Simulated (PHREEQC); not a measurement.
Part of a PHREEQC output (ion-association model, phreeqc.dat) (species under 1e-09 mol/kgw left out):

```
Initial solution 1.

-----------------------------Solution composition------------------------------

	Elements           Molality       Moles

	Al                1.800e-01   1.800e-01
	C(4)              2.310e-02   2.310e-02
	K                 2.200e-03   2.200e-03
	N(5)              5.400e-01   5.400e-01

----------------------------Description of solution----------------------------

                                       pH  =   4.092      Charge balance
                                       pe  =   4.000
    Specific Conductance (µS/cm,   5°C)  = 19243
                        Density (g/cm³)  =   1.03029
                               Volume (L)  =   1.00892
                        Activity of water  =   0.987
                 Ionic strength (mol/kgw)  =   1.076e+00
                       Mass of water (kg)  =   1.000e+00
                 Total alkalinity (eq/kg)  =   2.200e-03
                       Total CO2 (mol/kg)  =   2.310e-02
                       Temperature (°C)  =   5.00
                  Electrical balance (eq)  =   6.905e-11
 Percent error, 100*(Cat-|An|)/(Cat+|An|)  =   0.00
                               Iterations  =  11
                                  Total H  = 1.110148e+02
                                  Total O  = 5.717472e+01

----------------------------Distribution of species----------------------------

                                               Log       Log       Log    mole V
   Species          Molality    Activity  Molality  Activity     Gamma  cm³/mol

   H+              1.083e-04   8.082e-05    -3.966    -4.092    -0.127      0.00
   H2O             5.551e+01   9.873e-01     1.744    -0.006     0.000     18.02
Al            1.800e-01
   Al+3            1.779e-01   1.280e-02    -0.750    -1.893    -1.143    -38.95
   AlOH+2          2.126e-03   3.991e-04    -2.672    -3.399    -0.727    -25.96
   Al(OH)2+        8.073e-06   5.314e-06    -5.093    -5.275    -0.182     (0)
   Al(OH)3         1.377e-09   1.764e-09    -8.861    -8.754     0.108     (0)
C(4)          2.310e-02
   CO2             2.292e-02   2.937e-02    -1.640    -1.532     0.108     33.37
   HCO3-           1.660e-04   1.093e-04    -3.780    -3.962    -0.182     26.45
   (CO2)2          5.884e-06   7.539e-06    -5.230    -5.123     0.108     66.74
K             2.200e-03
   K+              2.200e-03   1.329e-03    -2.658    -2.876    -0.219      9.09
N(5)          5.400e-01
   NO3-            5.400e-01   3.004e-01    -0.268    -0.522    -0.255     27.92

------------------------------Saturation indices-------------------------------

  Phase               SI** log IAP   log K(278 K,   1 atm)

  Al(OH)3(a)       -1.83     10.37   12.20  Al(OH)3
  CO2(g)           -0.34     -1.53   -1.19  CO2
  Gibbsite          1.06     10.37    9.31  Al(OH)3
  H2(g)           -16.21    -19.24   -3.03  H2
  H2O(g)           -2.06     -0.01    2.06  H2O
  O2(g)           -58.11    -60.83   -2.71  O2

**For a gas, SI = log10(fugacity). Fugacity = pressure * phi / 1 atm.
  For ideal gases, phi = 1.
```

**Question.** What share of the Al does its main species hold, and what mean charge does dissolved Al carry?

**Answer.** Al+3 holds 99 % of the Al; over all its species the charge per Al is 2.99.

No solid was allowed to form. Saturation is exceeded, for instance for Gibbsite (slow to form); the values hold only as long as no solid forms. Ionic strength above about 0.7 mol/kgw puts this run outside the model's range. Away from 25 °C the constants follow the database's enthalpies or fits; those with neither stay at their 25 °C values. Rows of some solids may be left out of the saturation table. The pe isn't typed and stays at its default of 4, so the indices of metals, sulfur and redox gases mean little. Solids whose constants lack an enthalpy keep their 25 °C log K in the table.
